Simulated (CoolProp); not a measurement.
A single-stage vapour-compression cycle with the fluid: evaporating at 324.15 K (dew point), condensing at 364.15 K (bubble point), superheat 2 K, subcooling 8 K, compressor efficiency 0.8, no pressure losses. The same conditions are run with several fluids, on thermodynamics alone (safety and materials aside).

Model: reference Helmholtz-energy equation of state of each fluid (isohexane: Lemmon 2006; n-perfluorobutane: Gao 2022; tetrahydrofuran: Fiedler 2023; vinyl chloride: Thol 2022; n-perfluorohexane: Gao 2022; CF3OCH3 (HFE-143m): Akasaka 2012), in CoolProp.

```json
[
 {"fluid": "isohexane", "cooling COP": "?", "pressure ratio": "3.28", "discharge temperature (K)": "364.1", "refrigerating effect (kJ/kg)": "255", "volumetric capacity (kJ/m³)": "630"},
 {"fluid": "n-perfluorobutane", "cooling COP": "4.16", "pressure ratio": "2.57", "discharge temperature (K)": "364.1", "refrigerating effect (kJ/kg)": "?", "volumetric capacity (kJ/m³)": "2360"},
 {"fluid": "tetrahydrofuran", "cooling COP": "6.05", "pressure ratio": "?", "discharge temperature (K)": "376.6", "refrigerating effect (kJ/kg)": "369", "volumetric capacity (kJ/m³)": "?"},
 {"fluid": "vinyl chloride", "cooling COP": "5.65", "pressure ratio": "2.42", "discharge temperature (K)": "385.4", "refrigerating effect (kJ/kg)": "246", "volumetric capacity (kJ/m³)": "?"},
 {"fluid": "n-perfluorohexane", "cooling COP": "5.01", "pressure ratio": "3.43", "discharge temperature (K)": "364.1", "refrigerating effect (kJ/kg)": "52.2", "volumetric capacity (kJ/m³)": "563"},
 {"fluid": "CF3OCH3 (HFE-143m)", "cooling COP": "4.71", "pressure ratio": "?", "discharge temperature (K)": "371.2", "refrigerating effect (kJ/kg)": "100", "volumetric capacity (kJ/m³)": "?"}
]
```

**Question.** What belongs in the gaps?

**Answer.** 
- isohexane, cooling COP: 5.72
- n-perfluorobutane, refrigerating effect (kJ/kg): 39.3
- tetrahydrofuran, pressure ratio: 3.52
- tetrahydrofuran, volumetric capacity (kJ/m³): 609
- vinyl chloride, volumetric capacity (kJ/m³): 5180
- CF3OCH3 (HFE-143m), pressure ratio: 2.41
- CF3OCH3 (HFE-143m), volumetric capacity (kJ/m³): 5610

The compression ends wet for: isohexane; n-perfluorobutane; n-perfluorohexane.
